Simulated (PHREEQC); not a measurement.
PHREEQC input (ion-association model, phreeqc.dat):

```
SOLUTION 1
  temp 25
  units mmol/kgw
  pH 7 charge
  Si 0.028
  N(5) 0.36
  Mn(2) 0.18
END
```

Output (species under 1e-12 mol/kgw left out):

```
Initial solution 1.

-----------------------------Solution composition------------------------------

	Elements           Molality       Moles

	Mn(2)             1.800e-04   1.800e-04
	N(5)              3.600e-04   3.600e-04
	Si                2.800e-05   2.800e-05

----------------------------Description of solution----------------------------

                                       pH  =   6.867      Charge balance
                                       pe  =   4.000
    Specific Conductance (µS/cm,  25°C)  = 43
                        Density (g/cm³)  =   0.99707
                               Volume (L)  =   1.00297
                        Activity of water  =   1.000
                 Ionic strength (mol/kgw)  =   5.401e-04
                       Mass of water (kg)  =   1.000e+00
                 Total alkalinity (eq/kg)  =   4.873e-17
                       Temperature (°C)  =  25.00
                  Electrical balance (eq)  =   3.236e-13
 Percent error, 100*(Cat-|An|)/(Cat+|An|)  =   0.00
                               Iterations  =   3
                                  Total H  = 1.110125e+02
                                  Total O  = 5.550741e+01

----------------------------Distribution of species----------------------------

                                               Log       Log       Log    mole V
   Species          Molality    Activity  Molality  Activity     Gamma  cm³/mol

   H+              1.393e-07   1.358e-07    -6.856    -6.867    -0.011      0.00
   OH-             7.656e-08   7.455e-08    -7.116    -7.128    -0.012     -4.12
   H2O             5.551e+01   1.000e+00     1.744    -0.000     0.000     18.07
Mn(2)         1.800e-04
   Mn+2            1.800e-04   1.621e-04    -3.745    -3.790    -0.045    -21.27
   MnOH+           3.151e-08   3.070e-08    -7.501    -7.513    -0.011     (0)
   Mn(NO3)2        7.929e-11   7.930e-11   -10.101   -10.101     0.000     41.04
N(5)          3.600e-04
   NO3-            3.600e-04   3.505e-04    -3.444    -3.455    -0.012     29.48
   Mn(NO3)2        7.929e-11   7.930e-11   -10.101   -10.101     0.000     41.04
Si            2.800e-05
   H4SiO4          2.797e-05   2.797e-05    -4.553    -4.553     0.000     52.08
   H3SiO4-         3.120e-08   3.038e-08    -7.506    -7.517    -0.012     27.97

------------------------------Saturation indices-------------------------------

  Phase               SI** log IAP   log K(298 K,   1 atm)

  Chalcedony       -1.00     -4.55   -3.55  SiO2
  H2(g)           -21.78    -24.88   -3.10  H2
  H2O(g)           -1.50     -0.00    1.50  H2O
  Hausmannite      -9.46     51.57   61.03  Mn3O4
  Manganite        -4.53     20.81   25.34  MnOOH
  O2(g)           -39.72    -42.61   -2.89  O2
  Pyrochroite      -5.26      9.94   15.20  Mn(OH)2
  Pyrolusite       -9.70     31.68   41.38  MnO2:H2O
  Quartz           -0.57     -4.55   -3.98  SiO2
  SiO2(a)          -1.84     -4.55   -2.71  SiO2

**For a gas, SI = log10(fugacity). Fugacity = pressure * phi / 1 atm.
  For ideal gases, phi = 1.
```

No solid was allowed to form. Rows of some solids may be left out of the saturation table. The pe isn't typed and stays at its default of 4, so the indices of metals, sulfur and redox gases mean little.
